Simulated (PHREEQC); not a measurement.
HCl is added in steps, without added water, to 1 kg of water holding 0.00097 mol/kgw CuSO4, 0.00013 mol/kgw HBF4 and 0.00026 mol/kgw H3BO3, at 20 °C. Oxygen alone is held at its pressure in air (log pO2 = -0.68). CO2 from the air is kept out. Only these solids could form: Tenorite, Brochantite, Antlerite, Atacamite, Chalcanthite, CuF2:2H2O.

Base run: PHREEQC, ion-association model, wateq4f.dat. Each further column changes one thing. The table gives HSO4- (mol/kgw).

| HCl added (mol) | base | CuSO4 from 0.00097 to 0.00107 mol/kgw | H3BO3 from 0.00026 to 0.000286 mol/kgw | temperature from 20 to 90 °C | no solid may form |
|---|---|---|---|---|---|
| 0 | 2.02e-5 | 2.19e-5 | 2.02e-5 | ___ | 2.02e-5 |
| 0.00036 | 3.54e-5 | 3.84e-5 | 3.54e-5 | ___ | 3.54e-5 |
| 0.00081 | 5.49e-5 | 5.94e-5 | 5.49e-5 | ___ | 5.49e-5 |
| 0.00117 | 7.03e-5 | 7.62e-5 | 7.03e-5 | ___ | 7.03e-5 |
| 0.00162 | 8.92e-5 | 9.67e-5 | 8.92e-5 | 0.000311 | 8.92e-5 |
| 0.00198 | 0.000104 | 0.000113 | 0.000104 | 0.000353 | 0.000104 |
| 0.00243 | 0.000121 | 0.000132 | 0.000121 | 0.000400 | 0.000121 |
| 0.00279 | 0.000135 | 0.000147 | 0.000135 | ___ | 0.000135 |
| 0.00324 | 0.000151 | 0.000164 | 0.000151 | ___ | 0.000151 |
| 0.0036 | 0.000164 | 0.000178 | 0.000164 | 0.000494 | 0.000164 |

Question: Some entries are withheld; supply them.

Answer: 
- 0, temperature from 20 to 90 °C: 6.44e-5
- 0.00036, temperature from 20 to 90 °C: 0.000123
- 0.00081, temperature from 20 to 90 °C: 0.000196
- 0.00117, temperature from 20 to 90 °C: 0.000250
- 0.00279, temperature from 20 to 90 °C: 0.000432
- 0.00324, temperature from 20 to 90 °C: 0.000468

Real BF4- forms and hydrolyses slowly; the run takes it at equilibrium. At this temperature some constants are extrapolated from 25 °C, and those without enthalpy data are left unchanged.
